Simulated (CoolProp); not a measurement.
A simple Rankine cycle with acetone: condensing at 294.15 K, boiler at 3.59 MPa, turbine inlet 495.1 K, turbine efficiency 0.75, pump efficiency 0.6, no recuperator. Each further row changes one setting.

Model: reference Helmholtz-energy equation of state, Lemmon 2006, in CoolProp. It is a short technical equation, of lower accuracy than the large ones.

| case | thermal efficiency (%) | net work (kJ/kg) | heat in (kJ/kg) | turbine exit temperature (K) | volume ratio over the turbine |
|---|---|---|---|---|---|
| as stated | 21.7 | 156 | 718 | 311.6 | 160 |
| turbine inlet 515.1 K | 22.5 | 177 | 787 | 345.2 | 142 |
| condensing temperature 286.15 K | 22.6 | 167 | 735 | 303.0 | 226 |
| boiler pressure 2.51 MPa | 21.6 | 168 | 779 | 345.5 | 92.7 |
| turbine efficiency 0.65 | 18.7 | 134 | 718 | 327.2 | 169 |
